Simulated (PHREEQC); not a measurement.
A made-up water analysis in mg/kgw, 85 °C, pH 6.54, pe -0.3: Na 5070; K 675; Ca 321; Mg 1110; Cl 8640; S(6) as SO4 4620; Alkalinity as HCO3 40.5; B 9.75; Fe(2) 2.27; Li 0.327; Ba 8.25.

Cl is adjusted to close the charge balance.
Valence states are taken as typed.

The numbers come from PHREEQC with the ion-association model, wateq4f.dat.

Precipitation was switched off in this run.

Problem. Predict the ionic strength, activity of water.

Solution. ionic strength 0.345 mol/kgw; activity of water 0.990.

Problem. In which forms is Ba present?

Solution. Ba+2 72 %, BaSO4 27 % of the Ba.

Saturation is exceeded, for instance for Barite; the values hold only as long as no solid forms. At this temperature some constants are extrapolated from 25 °C, and those without enthalpy data are left unchanged.
